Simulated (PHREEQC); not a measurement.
PHREEQC input (ion-association model, phreeqc.dat):

```
SOLUTION 1
  temp 70
  units mol/kgw
  pH 7 charge
  F 0.011
  N(-3) 0.0005
END
```

Output (species under 1e-08 mol/kgw left out):

```
Initial solution 1.

-----------------------------Solution composition------------------------------

	Elements           Molality       Moles

	F                 1.100e-02   1.100e-02
	N(-3)             5.000e-04   5.000e-04

----------------------------Description of solution----------------------------

                                       pH  =   2.856      Charge balance
                                       pe  =   4.000
    Specific Conductance (µS/cm,  70°C)  = 1386
                        Density (g/cm³)  =   0.97786
                               Volume (L)  =   1.02288
                        Activity of water  =   1.000
                 Ionic strength (mol/kgw)  =   1.963e-03
                       Mass of water (kg)  =   1.000e+00
                 Total alkalinity (eq/kg)  =  -1.050e-02
                       Temperature (°C)  =  70.00
                  Electrical balance (eq)  =  -1.428e-16
 Percent error, 100*(Cat-|An|)/(Cat+|An|)  =  -0.00
                               Iterations  =   8
                                  Total H  = 1.110249e+02
                                  Total O  = 5.550622e+01

----------------------------Distribution of species----------------------------

                                               Log       Log       Log    mole V
   Species          Molality    Activity  Molality  Activity     Gamma  cm³/mol

   H+              1.463e-03   1.392e-03    -2.835    -2.856    -0.022      0.00
   H2O             5.551e+01   9.998e-01     1.744    -0.000     0.000     18.43
F             1.100e-02
   HF              8.963e-03   8.967e-03    -2.048    -2.047     0.000     13.74
   F-              1.889e-03   1.790e-03    -2.724    -2.747    -0.024     -2.17
   HF2-            7.409e-05   7.021e-05    -4.130    -4.154    -0.023     22.50
N(-3)         5.000e-04
   NH4+            5.000e-04   4.733e-04    -3.301    -3.325    -0.024     18.11

------------------------------Saturation indices-------------------------------

  Phase               SI** log IAP   log K(343 K,   1 atm)

  H2(g)           -13.90    -17.03   -3.14  H2
  H2O(g)           -0.52     -0.00    0.51  H2O
  NH3(g)           -9.52     -8.52    1.00  NH3
  O2(g)           -42.61    -45.70   -3.09  O2

**For a gas, SI = log10(fugacity). Fugacity = pressure * phi / 1 atm.
  For ideal gases, phi = 1.
```

This is a speciation only: nothing precipitates in the calculation. Complexes and solids missing from the database can't appear. Away from 25 °C the constants follow the database's enthalpies or fits; those with neither stay at their 25 °C values. Rows of some solids may be left out of the saturation table. The pe isn't typed and stays at its default of 4, so the indices of metals, sulfur and redox gases mean little. Solids whose constants lack an enthalpy keep their 25 °C log K in the table.
